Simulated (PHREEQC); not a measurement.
Part of a PHREEQC output (ion-association model, wateq4f.dat) (species under 1e-09 mol/kgw left out):

```
Initial solution 1.

-----------------------------Solution composition------------------------------

	Elements           Molality       Moles

	Mn(2)             2.700e-03   2.700e-03
	Ni                1.000e-04   1.000e-04
	S(6)              1.228e-01   1.228e-01

----------------------------Description of solution----------------------------

                                       pH  =   0.949      Charge balance
                                       pe  =   4.000
                        Activity of water  =   0.996
                 Ionic strength (mol/kgw)  =   1.676e-01
                       Mass of water (kg)  =   1.000e+00
                 Total alkalinity (eq/kg)  =  -2.400e-01
                       Temperature (°C)  =  25.00
                  Electrical balance (eq)  =   5.551e-17
 Percent error, 100*(Cat-|An|)/(Cat+|An|)  =   0.00
                               Iterations  =   9
                                  Total H  = 1.112524e+02
                                  Total O  = 5.599742e+01

----------------------------Distribution of species----------------------------

                                               Log       Log       Log    mole V
   Species          Molality    Activity  Molality  Activity     Gamma  cm³/mol

   H+              1.398e-01   1.125e-01    -0.855    -0.949    -0.094      0.00
   H2O             5.551e+01   9.955e-01     1.744    -0.002     0.000     18.07
Mn(2)         2.700e-03
   Mn+2            1.927e-03   6.649e-04    -2.715    -3.177    -0.462     (0)
   MnSO4           7.728e-04   8.032e-04    -3.112    -3.095     0.017     (0)
Ni            1.000e-04
   Ni+2            7.078e-05   2.290e-05    -4.150    -4.640    -0.490     (0)
   NiSO4           2.919e-05   3.034e-05    -4.535    -4.518     0.017     (0)
   Ni(SO4)2-2      3.420e-08   1.107e-08    -7.466    -7.956    -0.490     (0)
S(6)          1.228e-01
   HSO4-           1.002e-01   7.428e-02    -0.999    -1.129    -0.130     (0)
   SO4-2           2.178e-02   6.793e-03    -1.662    -2.168    -0.506     (0)
   MnSO4           7.728e-04   8.032e-04    -3.112    -3.095     0.017     (0)
   NiSO4           2.919e-05   3.034e-05    -4.535    -4.518     0.017     (0)
   Ni(SO4)2-2      3.420e-08   1.107e-08    -7.466    -7.956    -0.490     (0)

------------------------------Saturation indices-------------------------------

  Phase               SI** log IAP   log K(298 K,   1 atm)

  Birnessite      -34.99      8.61   43.60  MnO2
  Bunsenite       -15.19     -2.74   12.45  NiO
  H2(g)            -9.90    -13.05   -3.15  H2
  H2O(g)           -1.51     -0.00    1.51  H2O
  Hausmannite     -54.98      6.05   61.03  Mn3O4
  Manganite       -21.67      3.67   25.34  MnOOH
  MnSO4            -8.01     -5.35    2.67  MnSO4
  Morenosite       -4.46     -6.82   -2.36  NiSO4:7H2O
  Ni(OH)2         -13.55     -2.75   10.80  Ni(OH)2
  Ni4(OH)6SO4     -47.05    -15.05   32.00  Ni4(OH)6SO4
  Nsutite         -33.95      8.61   42.56  MnO2
  O2(g)           -63.40    -66.29   -2.89  O2
  Pyrochroite     -16.48     -1.28   15.20  Mn(OH)2
  Pyrolusite      -32.77      8.61   41.38  MnO2
  Retgersite       -4.78     -6.82   -2.04  NiSO4:6H2O

**For a gas, SI = log10(fugacity). Fugacity = pressure * phi / 1 atm.
  For ideal gases, phi = 1.
```

Task: What share of the S does its main species hold, and what mean charge does dissolved S carry?

Result: HSO4- holds 82 % of the S; over all its species the charge per S is -1.17.

Precipitation was switched off in this run. Rows of some solids may be left out of the saturation table. The pe isn't typed and stays at its default of 4, so the indices of metals, sulfur and redox gases mean little.
